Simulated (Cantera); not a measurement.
Source: NASA polynomial tables (part measured, part estimated), evaluated in Cantera. Values are per mole of reaction as written; species without (g) are pure solids or liquids, kept so even where they would boil at 1 bar.

6 OH(g) + 3 MgO → 3 Mg(OH)₂ + O₃(g)

| T (K) | ΔH° (kJ) | ΔS° (J/K) | ΔG° (kJ) | log10 K |
|---|---|---|---|---|
| 800 | … | … | … | … |
| 825 | … | … | … | … |
| 850 | -1045.3 | -724.7 | -429.3 | 26.38 |
| 875 | -1043.8 | -723.0 | -411.2 | 24.55 |
| 900 | -1042.3 | -721.3 | -393.2 | 22.82 |
| 925 | … | … | … | … |
| 950 | … | … | … | … |

Question: Some entries are withheld; supply them.

Answer: 
- 800, ΔH° (kJ): -1048.2
- 800, ΔS° (J/K): -728.2
- 800, ΔG° (kJ): -465.6
- 800, log10 K: 30.40
- 825, ΔH° (kJ): -1046.8
- 825, ΔS° (J/K): -726.4
- 825, ΔG° (kJ): -447.5
- 825, log10 K: 28.33
- 925, ΔH° (kJ): -1040.8
- 925, ΔS° (J/K): -719.6
- 925, ΔG° (kJ): -375.2
- 925, log10 K: 21.18
- 950, ΔH° (kJ): -1039.2
- 950, ΔS° (J/K): -718.0
- 950, ΔG° (kJ): -357.2
- 950, log10 K: 19.64
